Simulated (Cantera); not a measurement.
Cantera run, input and output.

```python
import numpy as np
import cantera as ct

gas = ct.Solution("gri30.yaml")
gas.TPX = 425, 500000, {'C2H4': 1, 'O2': 4.11, 'N2': 16.4}
flame = ct.FreeFlame(gas, width=0.013)
flame.set_refine_criteria(ratio=3, slope=0.08, curve=0.16)
flame.transport_model = "mixture-averaged"
flame.solve(loglevel=0, auto=True)
flame.transport_model = "multicomponent"
flame.soret_enabled = False
flame.solve(loglevel=0, refine_grid=True)
z, T = flame.grid, flame.T
thick = (T[-1] - T[0]) / np.gradient(T, z).max()
show = ['C2H4', 'O2', 'CH2CO', 'O', 'C2H', 'OH']
print(f"laminar burning velocity  {flame.velocity[0] * 100:.3f} cm/s")
print(f"burnt temperature         {T[-1]:.1f} K")
print(f"thermal thickness         {thick * 1e3:.4f} mm")
print(f"grid points               {len(z)}")
z0 = z[flame.heat_release_rate.argmax()]
print(f"{'z/mm':>9s}{'T/K':>9s}{'u/(m/s)':>9s}" + "".join(f"{s:>11s}" for s in show))
rows = []
for k in (-3, -2, -1.5, -1, -0.5, -0.25, 0, 0.25, 0.5, 1, 2, 4, 8):
    zz = z0 + k * thick
    rows.append([k * thick, np.interp(zz, z, T), np.interp(zz, z, flame.velocity),
                 *(np.interp(zz, z, flame.X[gas.species_index(s)]) for s in show)])
    print(f"{rows[-1][0] * 1e3:9.3f}{rows[-1][1]:9.1f}{rows[-1][2]:9.3f}" + "".join(f"{x:11.3e}" for x in rows[-1][3:]))
```

It prints:

```
laminar burning velocity  53.400 cm/s
burnt temperature         2100.9 K
thermal thickness         0.0905 mm
grid points               136
     z/mm      T/K  u/(m/s)       C2H4         O2      CH2CO          O        C2H         OH
   -0.271    425.3    0.534  4.648e-02  1.910e-01  2.622e-08  5.131e-15 -5.459e-23  4.003e-13
   -0.181    426.9    0.537  4.645e-02  1.908e-01  2.886e-07  1.805e-13  4.434e-20  1.388e-11
   -0.136    432.7    0.544  4.636e-02  1.903e-01  1.819e-06  3.259e-12  1.467e-19  2.367e-10
   -0.090    473.4    0.597  4.565e-02  1.871e-01  2.333e-05  2.275e-10  4.851e-18  1.247e-08
   -0.045    775.9    0.988  3.691e-02  1.629e-01  4.543e-04  5.225e-07  7.736e-13  8.268e-06
   -0.023   1146.5    1.472  2.174e-02  1.308e-01  1.495e-03  3.034e-05  2.378e-09  1.856e-04
    0.000   1523.3    1.969  5.292e-03  9.532e-02  1.816e-03  4.634e-04  1.648e-07  1.160e-03
    0.023   1721.0    2.221  3.364e-04  7.473e-02  4.577e-04  1.834e-03  1.773e-07  2.917e-03
    0.045   1811.0    2.325  9.410e-06  6.589e-02  4.620e-05  2.664e-03  1.533e-08  4.076e-03
    0.090   1914.3    2.438  1.001e-08  5.858e-02  3.877e-07  2.461e-03  4.314e-11  4.683e-03
    0.181   2008.6    2.542  1.066e-13  5.388e-02  1.089e-10  1.480e-03  1.464e-15  4.185e-03
    0.362   2066.6    2.606 -3.237e-16  5.176e-02  1.943e-15  6.297e-04 -2.643e-18  2.963e-03
    0.724   2092.0    2.633  8.695e-17  5.102e-02  1.289e-16  2.573e-04  6.088e-19  1.968e-03
```

Detailed kinetics in Cantera: GRI-Mech 3.0 (53 species, 325 reactions). GRI-Mech 3.0 was tuned for natural gas; its chemistry of ethylene as a main component is partial and can be far from experiment. Burning velocities carry a grid error of a few per cent, more on coarse grids.
